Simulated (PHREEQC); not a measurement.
Synthetic water in mg/kgw, 55 °C, pH 8.4, pe -1.2: Na 5100; K 26.8; Ca 289; Mg 513; Cl 9480; S(6) as SO4 1260; Alkalinity as HCO3 37.2; Li 0.681; Fe(2) 19.1; Ba 8.25; Zn 41.7; Sr 10.7.

Valence states are taken as typed.

The numbers come from PHREEQC with the ion-association model, wateq4f.dat.

Precipitation was switched off in this run.

Question: Predict the ionic strength, charge-balance error.

Answer: ionic strength 0.308 mol/kgw; charge-balance error -2.3 %.

Question: In which forms is C present?

Answer: HCO3- 57 %, NaCO3- 11 %, ZnCO3 6.8 %, MgCO3 5.1 %, MgHCO3+ 4.5 %, CaCO3 4.4 % of the C.

Saturation is exceeded, for instance for Barite, Siderite; the values hold only as long as no solid forms. Species that the database lacks are ignored. At this temperature some constants are extrapolated from 25 °C, and those without enthalpy data are left unchanged.
